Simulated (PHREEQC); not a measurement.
Alkaline etch or developer: speciation

Dissolve 0.3 mol TMAH, 0.23 mol NaAlO2 and 0.028 mol Na2CO3 per kg of water at 25 °C. Closed to the air; pH follows from the charge balance.

Computed with PHREEQC (ion-association model, phreeqc.dat).

Give the saturation index SI = log(IAP/K) of Gibbsite (Al(OH)3), Al(OH)3(a) (Al(OH)3), before anything precipitates. Which could form?

Gibbsite +0.47; Al(OH)3(a) -2.22. Supersaturated: Gibbsite. (pH 13.27.)

(CH3)4N+ isn't in the database: it is added as a free cation with an ion size of 4 Å.
